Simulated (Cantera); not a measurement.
Input: 1 mol HF, 0.057 mol SO2, 0.072 mol O2, equilibrated at 2025 °C and 1.50e7 Pa.

Method: chemical equilibrium by Gibbs-energy minimisation in Cantera with the NASA 1993 tables (ideal gas, pure condensed phases). Candidate condensed phases: H2O, H2SO4, S; 43 gas species. The ideal-gas law is rough above about 30 bar. The tables' values for SOF2 are old estimates; treat these amounts as uncertain. Kinetics and transport are ignored.

Base state: HF 0.883, O2 0.0632, SO2 0.0498, F 0.00113, H2O 0.000777, H2F2 0.000769, SO3 0.000418, SO2F2 0.000182 (mole fractions); condensed: gas only.

What changes in the equilibrium state with this change: SO2 from 0.057 to 0.92 mol?


```
species    before     after
-------  --------  --------
HF          0.883     0.501
SO2        0.0498     0.459
O2         0.0632    0.0346
SO        2.52e-5  0.000314
SO3      0.000418   0.00285
H2F2     0.000769  0.000247
SOF2      9.56e-5  0.000262
```

What changes in the equilibrium state with this change: temperature from 2025 °C to 3025 °C?


```csv
species,before,after
HF,0.883,0.859
O2,0.0632,0.0566
SO2,0.0498,0.0468
F,0.00113,0.0172
S,3.55e-9,3.68e-5
H,5.63e-7,0.000445
SF,6.94e-8,3.83e-5
H2,5.18e-7,0.000225
SO,2.52e-5,0.00299
```
